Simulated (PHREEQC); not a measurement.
## Metal-bearing waste water: speciation

Solution (80 °C): 1.5 mmol/kgw FeSO4, 0.33 mmol/kgw H3AsO4 and 33 mmol/kgw HCl. It is in equilibrium with CO2 at log p = -1 (atm). Otherwise closed; pH follows from the charge balance.

Computed with PHREEQC (ion-association model, wateq4f.dat).

Precipitation was switched off in this run.

### Question
What pH does the model give?

### Answer
pH 1.57.

### Question
In which forms is S present?

### Answer
HSO4- 84 %, SO4-2 14 %, FeSO4 1.8 %, FeHSO4+ 0.7 % of the S.

Away from 25 °C the constants follow the database's enthalpies or fits; those with neither stay at their 25 °C values.
